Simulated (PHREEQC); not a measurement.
KOH is added in steps, without added water, to 1 kg of water holding 26 mmol/kgw HBr and 46 mmol/kgw AlCl3, at 82 °C. Oxygen alone is held at its pressure in air (log pO2 = -0.68). CO2 from the air is kept out. Nothing may precipitate in this run.

Base run: PHREEQC, ion-association model, wateq4f.dat. Each further column changes one thing. The table gives pH.

| KOH added (mol) | base | temperature from 82 to 15 °C | diluted 100-fold with water | HBr replaced by CdBr2 at the same molality | solids may form |
|---|---|---|---|---|---|
| 0 | 1.70 | 1.69 | 3.32 | 2.72 | 1.70 |
| 0.01833 | 2.19 | 2.22 | 10.72 | [?] | 2.19 |
| 0.04583 | 3.58 | 5.32 | [?] | 3.98 | [?] |
| 0.06417 | 3.88 | 5.65 | 11.26 | 4.23 | 3.43 |
| 0.09167 | 4.25 | [?] | 11.40 | 4.73 | 3.47 |
| 0.11 | 4.57 | 6.15 | 11.47 | 5.04 | 3.51 |
| 0.1283 | 4.92 | 6.30 | 11.53 | [?] | 3.57 |
| 0.1558 | 5.26 | 6.50 | 11.61 | 5.55 | 3.81 |
| 0.1742 | 5.46 | 6.64 | 11.65 | 5.90 | 7.96 |
| 0.2017 | 5.95 | 7.04 | 11.71 | 9.52 | 8.52 |
| 0.22 | 10.40 | 12.20 | 11.74 | 10.46 | 10.40 |

Problem. Complete the blanks.

Solution. 
- 0.01833, HBr replaced by CdBr2 at the same molality: 3.54
- 0.04583, diluted 100-fold with water: 11.12
- 0.04583, solids may form: 3.40
- 0.09167, temperature from 82 to 15 °C: 5.98
- 0.1283, HBr replaced by CdBr2 at the same molality: 5.25

In at least one series the solution becomes supersaturated in solids that the run did not let form, among them Al(OH)3(a). At this temperature some constants are extrapolated from 25 °C, and those without enthalpy data are left unchanged. Solids allowed in the column 'solids may form': Al(OH)3(a).
